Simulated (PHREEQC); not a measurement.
PHREEQC input (ion-association model, wateq4f.dat):

```
SOLUTION_SPECIES
  PO4-3 + 3H+ = H3PO4  # constants of phreeqc.dat
    -log_k 21.721
    -delta_h -10.1 kJ
SOLUTION 1
  temp 25
  units mol/kgw
  pH 7 charge
  P 0.00049
  K 0.001072
  Cl 9.2e-05
  C(4) 1 CO2(g) -3.4
END
```

Output:

```
Initial solution 1.

-----------------------------Solution composition------------------------------

	Elements           Molality       Moles

	C(4)              1.825e-04   1.825e-04  Equilibrium with CO2(g)
	Cl                9.200e-05   9.200e-05
	K                 1.072e-03   1.072e-03
	P                 4.900e-04   4.900e-04

----------------------------Description of solution----------------------------

                                       pH  =   7.429      Charge balance
                                       pe  =   4.000
                        Activity of water  =   1.000
                 Ionic strength (mol/kgw)  =   1.392e-03
                       Mass of water (kg)  =   1.000e+00
                 Total alkalinity (eq/kg)  =   4.900e-04
                       Total CO2 (mol/kg)  =   1.825e-04
                       Temperature (°C)  =  25.00
                  Electrical balance (eq)  =  -5.065e-18
 Percent error, 100*(Cat-|An|)/(Cat+|An|)  =  -0.00
                               Iterations  =  19
                                  Total H  = 1.110133e+02
                                  Total O  = 5.550871e+01

----------------------------Distribution of species----------------------------

                                               Log       Log       Log    mole V
   Species          Molality    Activity  Molality  Activity     Gamma  cm³/mol

   OH-             2.805e-07   2.689e-07    -6.552    -6.570    -0.018     (0)
   H+              3.872e-08   3.722e-08    -7.412    -7.429    -0.017      0.00
   H2O             5.551e+01   1.000e+00     1.744    -0.000     0.000     18.07
C(4)          1.825e-04
   HCO3-           1.687e-04   1.619e-04    -3.773    -3.791    -0.018     (0)
   CO2             1.355e-05   1.355e-05    -4.868    -4.868     0.000     (0)
   CO3-2           2.405e-07   2.040e-07    -6.619    -6.690    -0.071     (0)
Cl            9.200e-05
   Cl-             9.200e-05   8.822e-05    -4.036    -4.054    -0.018     (0)
H(0)          1.961e-26
   H2              9.806e-27   9.810e-27   -26.008   -26.008     0.000     (0)
K             1.072e-03
   K+              1.071e-03   1.027e-03    -2.970    -2.988    -0.018     (0)
   KHPO4-          5.662e-07   5.434e-07    -6.247    -6.265    -0.018     (0)
O(0)          0.000e+00
   O2              0.000e+00   0.000e+00   -40.363   -40.363     0.000     (0)
P             4.900e-04
   HPO4-2          3.200e-04   2.713e-04    -3.495    -3.567    -0.072     (0)
   H2PO4-          1.695e-04   1.626e-04    -3.771    -3.789    -0.018     (0)
   KHPO4-          5.662e-07   5.434e-07    -6.247    -6.265    -0.018     (0)
   PO4-3           4.763e-09   3.285e-09    -8.322    -8.483    -0.161     (0)
   H3PO4           8.911e-10   8.913e-10    -9.050    -9.050     0.000     (0)

------------------------------Saturation indices-------------------------------

  Phase               SI** log IAP   log K(298 K,   1 atm)

  CO2(g)           -3.40     -4.87   -1.47  CO2
  H2(g)           -22.86    -26.01   -3.15  H2
  H2O(g)           -1.51     -0.00    1.51  H2O
  O2(g)           -37.47    -40.36   -2.89  O2

**For a gas, SI = log10(fugacity). Fugacity = pressure * phi / 1 atm.
  For ideal gases, phi = 1.
```

This is a speciation only: nothing precipitates in the calculation. H3PO4, which wateq4f.dat lacks, is added to it with the constant of phreeqc.dat. Rows of some solids may be left out of the saturation table. The pe isn't typed and stays at its default of 4, so the indices of metals, sulfur and redox gases mean little.
